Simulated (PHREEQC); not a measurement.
PHREEQC input (ion-association model, wateq4f.dat):

```
SOLUTION 1
  temp 80
  units mol/kgw
  pH 7 charge
  S(6) 0.0063
  Zn 0.0063
  Cl 0.0818
  Ni 0.04
  Na 0.0018
END
```

Output (species under 1e-12 mol/kgw left out):

```
Initial solution 1.

-----------------------------Solution composition------------------------------

	Elements           Molality       Moles

	Cl                8.180e-02   8.180e-02
	Na                1.800e-03   1.800e-03
	Ni                4.000e-02   4.000e-02
	S(6)              6.300e-03   6.300e-03
	Zn                6.300e-03   6.300e-03

----------------------------Description of solution----------------------------

                                       pH  =   5.087      Charge balance
                                       pe  =   4.000
                        Activity of water  =   0.998
                 Ionic strength (mol/kgw)  =   1.247e-01
                       Mass of water (kg)  =   1.000e+00
                 Total alkalinity (eq/kg)  =   2.140e-12
                       Temperature (°C)  =  80.00
                  Electrical balance (eq)  =   1.372e-10
 Percent error, 100*(Cat-|An|)/(Cat+|An|)  =   0.00
                               Iterations  =   6
                                  Total H  = 1.110125e+02
                                  Total O  = 5.553143e+01

----------------------------Distribution of species----------------------------

                                               Log       Log       Log    mole V
   Species          Molality    Activity  Molality  Activity     Gamma  cm³/mol

   H+              1.025e-05   8.193e-06    -4.989    -5.087    -0.097      0.00
   OH-             4.128e-08   2.975e-08    -7.384    -7.526    -0.142     (0)
   H2O             5.551e+01   9.978e-01     1.744    -0.001     0.000     18.54
Cl            8.180e-02
   Cl-             7.693e-02   5.568e-02    -1.114    -1.254    -0.140     (0)
   ZnCl+           2.025e-03   1.479e-03    -2.694    -2.830    -0.136     (0)
   NiCl+           2.017e-03   1.503e-03    -2.695    -2.823    -0.128     (0)
   NiCl2           2.953e-04   3.039e-04    -3.530    -3.517     0.012     (0)
   ZnCl2           1.010e-04   1.039e-04    -3.996    -3.983     0.012     (0)
   ZnCl3-          1.175e-05   8.579e-06    -4.930    -5.067    -0.136     (0)
   ZnCl4-2         1.107e-06   3.459e-07    -5.956    -6.461    -0.505     (0)
   ZnOHCl          2.778e-07   2.859e-07    -6.556    -6.544     0.012     (0)
Na            1.800e-03
   Na+             1.789e-03   1.335e-03    -2.747    -2.875    -0.127     (0)
   NaSO4-          1.117e-05   8.420e-06    -4.952    -5.075    -0.123     (0)
Ni            4.000e-02
   Ni+2            3.483e-02   1.075e-02    -1.458    -1.969    -0.511     (0)
   NiSO4           2.847e-03   2.930e-03    -2.546    -2.533     0.012     (0)
   NiCl+           2.017e-03   1.503e-03    -2.695    -2.823    -0.128     (0)
   NiCl2           2.953e-04   3.039e-04    -3.530    -3.517     0.012     (0)
   NiOH+           6.344e-06   4.728e-06    -5.198    -5.325    -0.128     (0)
   Ni(SO4)2-2      3.207e-07   9.893e-08    -6.494    -7.005    -0.511     (0)
   Ni(OH)2         1.549e-11   1.594e-11   -10.810   -10.798     0.012     (0)
S(6)          6.300e-03
   SO4-2           3.035e-03   9.376e-04    -2.518    -3.028    -0.510     (0)
   NiSO4           2.847e-03   2.930e-03    -2.546    -2.533     0.012     (0)
   ZnSO4           3.888e-04   4.001e-04    -3.410    -3.398     0.012     (0)
   NaSO4-          1.117e-05   8.420e-06    -4.952    -5.075    -0.123     (0)
   Zn(SO4)2-2      6.914e-06   2.133e-06    -5.160    -5.671    -0.511     (0)
   HSO4-           4.140e-06   3.061e-06    -5.383    -5.514    -0.131     (0)
   Ni(SO4)2-2      3.207e-07   9.893e-08    -6.494    -7.005    -0.511     (0)
Zn            6.300e-03
   Zn+2            3.758e-03   1.273e-03    -2.425    -2.895    -0.470     (0)
   ZnCl+           2.025e-03   1.479e-03    -2.694    -2.830    -0.136     (0)
   ZnSO4           3.888e-04   4.001e-04    -3.410    -3.398     0.012     (0)
   ZnCl2           1.010e-04   1.039e-04    -3.996    -3.983     0.012     (0)
   ZnCl3-          1.175e-05   8.579e-06    -4.930    -5.067    -0.136     (0)
   ZnOH+           7.725e-06   5.757e-06    -5.112    -5.240    -0.128     (0)
   Zn(SO4)2-2      6.914e-06   2.133e-06    -5.160    -5.671    -0.511     (0)
   ZnCl4-2         1.107e-06   3.459e-07    -5.956    -6.461    -0.505     (0)
   ZnOHCl          2.778e-07   2.859e-07    -6.556    -6.544     0.012     (0)
   Zn(OH)2         2.310e-10   2.377e-10    -9.636    -9.624     0.012     (0)

------------------------------Saturation indices-------------------------------

  Phase               SI** log IAP   log K(353 K,   1 atm)

  Bianchite        -4.15     -5.93   -1.78  ZnSO4:6H2O
  Bunsenite        -1.52      8.20    9.72  NiO
  Goslarite        -4.35     -5.93   -1.58  ZnSO4:7H2O
  H2(g)           -18.17    -21.52   -3.35  H2
  H2O(g)           -0.31     -0.00    0.31  H2O
  Halite           -5.82     -4.13    1.69  NaCl
  Mirabilite       -9.84     -8.79    1.05  Na2SO4:10H2O
  Morenosite       -2.98     -5.00   -2.02  NiSO4:7H2O
  Ni(OH)2          -6.07      8.20   14.28  Ni(OH)2
  Ni4(OH)6SO4     -12.39     19.61   32.00  Ni4(OH)6SO4
  O2(g)           -31.24    -34.35   -3.11  O2
  Retgersite       -3.09     -5.00   -1.91  NiSO4:6H2O
  Thenardite       -8.53     -8.78   -0.24  Na2SO4
  Zincite(c)       -1.37      7.28    8.64  ZnO
  Zincosite        -6.74     -5.92    0.82  ZnSO4
  Zn(OH)2-a        -5.17      7.28   12.45  Zn(OH)2
  Zn(OH)2-b        -4.47      7.28   11.75  Zn(OH)2
  Zn(OH)2-c        -4.92      7.28   12.20  Zn(OH)2
  Zn(OH)2-e        -4.22      7.28   11.50  Zn(OH)2
  Zn(OH)2-g        -4.43      7.28   11.71  Zn(OH)2
  Zn2(OH)2SO4      -6.15      1.35    7.50  Zn2(OH)2SO4
  Zn2(OH)3Cl       -6.99      8.21   15.20  Zn2(OH)3Cl
  Zn3O(SO4)2      -16.51     -4.57   11.94  ZnO:2ZnSO4
  Zn4(OH)6SO4     -12.49     15.91   28.40  Zn4(OH)6SO4
  Zn5(OH)8Cl2     -14.80     23.70   38.50  Zn5(OH)8Cl2
  ZnCl2           -10.44     -5.40    5.03  ZnCl2
  ZnMetal         -32.45    -10.90   21.56  Zn
  ZnO(a)           -4.03      7.28   11.31  ZnO
  ZnSO4:H2O        -4.14     -5.92   -1.78  ZnSO4:H2O

**For a gas, SI = log10(fugacity). Fugacity = pressure * phi / 1 atm.
  For ideal gases, phi = 1.
```

Precipitation was switched off in this run. Away from 25 °C the constants follow the database's enthalpies or fits; those with neither stay at their 25 °C values. Rows of some solids may be left out of the saturation table. The pe isn't typed and stays at its default of 4, so the indices of metals, sulfur and redox gases mean little. Solids whose constants lack an enthalpy keep their 25 °C log K in the table.
